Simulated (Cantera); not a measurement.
Input: 1 mol Si, 3.4 mol Br2, 0.15 mol N2, at 1200 °C and 0.00150 bar.

Method: chemical equilibrium by Gibbs-energy minimisation in Cantera with the NASA 1993 tables (ideal gas, pure condensed phases). Candidate condensed phases: Br2, Si, Si3N4; 13 gas species. The tables' values for SiBr3 are old estimates; treat these amounts as uncertain. Kinetics and transport are ignored.

Base state: Br 0.721, SiBr4 0.178, SiBr2 0.0370, N2 0.0349, SiBr3 0.0178, Br2 0.0117 (mole fractions); condensed: gas only.

Task: What changes in the equilibrium state with this change: Br2 from 3.4 to 0.6 mol?

Result: 
```tsv
species	before	after
SiBr2	0.0370	0.939
Br	0.721	0.0229
N2	0.0349	0.0184
SiBr4	0.178	0.00457
Br2	0.0117	1.18e-5
SiBr3	0.0178	0.0144
SiBr	4.31e-7	0.000345
Si(s), mol	0	0.206
Si3N4(s), mol	0	0.0694
```
N2 is the only nitrogen source here; it is nearly inert below about 1500 K, so the nitride shown seldom forms there in practice. Mutual solubility and eutectic melting of coexisting phases are not modelled. The tables' values for SiBr3, SiBr are old estimates; treat these amounts as uncertain.

Task: What changes in the equilibrium state with this change: temperature from 1200 °C to 652 °C?

Result: 
| species | before | after |
|---|---|---|
| Br2 | 0.0117 | 0.517 |
| SiBr4 | 0.178 | 0.384 |
| N2 | 0.0349 | 0.0576 |
| Br | 0.721 | 0.0410 |
| SiBr2 | 0.0370 | <1e-9 |
| SiBr3 | 0.0178 | 1.11e-7 |

Task: What changes in the equilibrium state with this change: temperature from 1200 °C to 502 °C?

Result: 
```tsv
species	before	after
Br2	0.0117	0.546
SiBr4	0.178	0.391
N2	0.0349	0.0587
Br	0.721	0.00361
SiBr2	0.0370	<1e-9
SiBr3	0.0178	<1e-9
```
